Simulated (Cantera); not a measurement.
A Cantera script and its output.

```python
import numpy as np
import cantera as ct

gas = ct.Solution("gri30.yaml")
gas.TPX = 1600, 79000, {'CH2O': 0.0062, 'O2': 0.018, 'N2': 1}
reactor = ct.IdealGasConstPressureReactor(gas, energy="off", clone=False)
net = ct.ReactorNet([reactor])
net.rtol, net.atol = 1e-08, 1e-18
show = ['CH2O', 'O2', 'CO', 'CH2CO', 'NO2', 'H2O2']
times = np.geomspace(2e-05, 4, 9)

steps = ct.SolutionArray(gas, extra=["t"])
rows = []
print(f"{'t/s':>10s}{'T/K':>9s}{'P/Pa':>11s}" + "".join(f"{s:>11s}" for s in show))
for t in times:
    while net.time < t:
        t_next = net.step()
        steps.append(gas.state, t=t_next)
    rows.append([np.interp(t, steps.t, y) for y in (steps.T, steps.P, *steps(*show).X.T)])
    print(f"{t:10.3e}{rows[-1][0]:9.1f}{rows[-1][1]:11.4g}" + "".join(f"{x:11.3e}" for x in rows[-1][2:]))
rate = np.gradient(steps.T, steps.t)
print("integrator steps:", len(steps.t))
if steps.T.max() > steps.T[0] + 200:
    print(f"time of steepest temperature rise: {steps.t[rate.argmax()]:.4e} s")
gas.TPX = 1600, 79000, {'CH2O': 0.0062, 'O2': 0.018, 'N2': 1}
gas.equilibrate("TP")
print(f"equilibrium (TP): T = {gas.T:.1f} K  " + "  ".join(f"{s} {gas[s].X[0]:.3e}" for s in show))
```

Output:

```
       t/s      T/K       P/Pa       CH2O         O2         CO      CH2CO        NO2       H2O2
 2.000e-05   1600.0    7.9e+04  6.022e-03  1.756e-02  3.075e-05  1.412e-12  9.988e-17  3.453e-07
 9.197e-05   1600.0    7.9e+04  4.867e-03  1.723e-02  1.170e-03  1.106e-10  3.003e-13  8.064e-06
 4.229e-04   1600.0    7.9e+04  3.029e-12  1.295e-02  4.336e-03  1.438e-17  1.242e-10  4.807e-08
 1.945e-03   1600.0    7.9e+04  4.713e-13  1.162e-02  1.138e-03  2.003e-21  1.333e-09  4.076e-08
 8.944e-03   1600.0    7.9e+04  3.190e-15  1.150e-02  1.705e-04  1.444e-25  5.175e-09  1.099e-08
 4.113e-02   1600.0    7.9e+04  1.403e-17  1.150e-02  1.360e-05  5.123e-26  9.429e-09  1.418e-09
 1.891e-01   1600.0    7.9e+04 -3.807e-19  1.151e-02  1.844e-06 -9.886e-25  5.930e-09  2.740e-10
 8.698e-01   1600.0    7.9e+04  1.827e-19  1.151e-02  1.273e-06  4.271e-30  5.367e-09  2.064e-10
 4.000e+00   1600.0    7.9e+04  1.827e-19  1.151e-02  1.273e-06  3.788e-33  5.687e-09  2.063e-10
integrator steps: 1680
equilibrium (TP): T = 1600.0 K  CH2O 1.867e-19  O2 1.126e-02  CO 1.287e-06  CH2CO 1.740e-33  NO2 4.143e-07  H2O2 2.041e-10
```

Cantera simulation using GRI-Mech 3.0 (53 species, 325 reactions); the numbers are that mechanism's predictions, not measurements.
